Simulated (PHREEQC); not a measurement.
PHREEQC input (Pitzer model, pitzer.dat):

```
SOLUTION 1
  temp 70
  units mol/kgw
  pH 7 charge
  C(4) 1.9
  K 3.8
  B 0.0068
  Na 0.0034
END
```

Output:

```
Initial solution 1.

-----------------------------Solution composition------------------------------

	Elements           Molality       Moles

	B                 6.800e-03   6.800e-03
	C(4)              1.900e+00   1.900e+00
	K                 3.800e+00   3.800e+00
	Na                3.400e-03   3.400e-03

----------------------------Description of solution----------------------------

                                       pH  =  11.450      Charge balance
                                       pe  =   4.000
    Specific Conductance (µS/cm,  70°C)  = 251290
                        Density (g/cm³)  =   1.16841
                               Volume (L)  =   1.08152
                        Activity of water  =   0.895
                 Ionic strength (mol/kgw)  =   5.675e+00
                       Mass of water (kg)  =   1.000e+00
                 Total alkalinity (eq/kg)  =   3.803e+00
                       Total CO2 (mol/kg)  =   1.900e+00
                       Temperature (°C)  =  70.00
                  Electrical balance (eq)  =  -1.260e-08
 Percent error, 100*(Cat-|An|)/(Cat+|An|)  =  -0.00
                               Iterations  =  19
                         Gamma iterations  =   5
                      Osmotic coefficient  =   1.07448
                         Density of water  =   0.97776
                                  Total H  = 1.110924e+02
                                  Total O  = 6.125812e+01

----------------------------Distribution of species----------------------------

                                                    MacInnes  MacInnes
                                MacInnes       Log       Log       Log    mole V
   Species          Molality    Activity  Molality  Activity     Gamma  cm³/mol

   OH-             2.477e-02   4.073e-02    -1.606    -1.390     0.216      5.37
   H+              2.399e-11   3.550e-12   -10.620   -11.450    -0.830      0.00
   H2O             5.551e+01   8.949e-01     1.744    -0.048     0.000     18.43
B             6.800e-03
   B(OH)4-         6.733e-03   3.339e-03    -2.172    -2.476    -0.305     (0)
   B(OH)3          6.660e-05   2.297e-05    -4.177    -4.639    -0.462     41.43
   B3O3(OH)4-      9.822e-10   1.263e-10    -9.008    -9.898    -0.891     (0)
   B4O5(OH)4-2     2.106e-10   2.263e-12    -9.677   -11.645    -1.969     (0)
C(4)          1.900e+00
   CO3-2           1.872e+00   3.562e-01     0.272    -0.448    -0.721      6.10
   HCO3-           2.811e-02   1.739e-02    -1.551    -1.760    -0.208     34.92
   CO2             9.295e-08   1.370e-07    -7.032    -6.863     0.169     36.77
K             3.800e+00
   K+              3.800e+00   2.070e+00     0.580     0.316    -0.264     12.17
Na            3.400e-03
   Na+             3.400e-03   1.159e-03    -2.469    -2.936    -0.467      1.67

------------------------------Saturation indices-------------------------------

  Phase               SI** log IAP   log K(343 K,   1 atm)

  Borax           -14.23     -1.77   12.46  Na2(B4O5(OH)4):8H2O
  Boric_acid,s     -4.61     -4.64   -0.03  B(OH)3
  CO2(g)           -5.02     -6.86   -1.85  CO2
  H2O(g)           -0.56     -0.05    0.51  H2O
  K2B4O7:4H2O      -8.88      5.02   13.91  K2B4O7:4H2O
  Kalicinite       -1.64    -11.58   -9.94  KHCO3
  KB5O8:4H2O      -15.96    -11.28    4.67  KB5O8:4H2O
  NaB5O8:5H2O     -20.48    -14.58    5.89  NaB5O8:5H2O
  NaBO2:4H2O       -5.84      3.73    9.57  NaBO2:4H2O
  Nahcolite        -4.09    -14.83  -10.74  NaHCO3
  Natron           -5.98     -6.80   -0.82  Na2CO3:10H2O
  Trona            -9.87    -21.25  -11.38  Na3H(CO3)2:2H2O

**For a gas, SI = log10(fugacity). Fugacity = pressure * phi / 1 atm.
  For ideal gases, phi = 1.
```

Precipitation was switched off in this run. Species that the database lacks are ignored. In brines, pH and single-ion activities rest on the MacInnes convention. Away from 25 °C the constants follow the database's enthalpies or fits; those with neither stay at their 25 °C values. Rows of some solids may be left out of the saturation table. The pe isn't typed and stays at its default of 4, so the indices of metals, sulfur and redox gases mean little. Solids whose constants lack an enthalpy keep their 25 °C log K in the table.
